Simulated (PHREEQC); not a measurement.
Nickel, zinc or cadmium bath

Make-up at 25 °C: 0.007 mol ZnSO4, 0.0046 mol NaOH and 0.00018 mol HCl per kg of water. Closed to the air; pH follows from the charge balance.

All values are PHREEQC results (ion-association model, wateq4f.dat), not measurements.

Question: Give the saturation index SI = log(IAP/K) of Zn(OH)2-a (Zn(OH)2), Zn5(OH)8Cl2 (Zn5(OH)8Cl2), before anything precipitates. Which could form?

Answer: Zn(OH)2-a +1.73; Zn5(OH)8Cl2 +7.83. Supersaturated: Zn(OH)2-a, Zn5(OH)8Cl2. (pH 8.46.)

A positive SI says that a solid can form, not how fast.
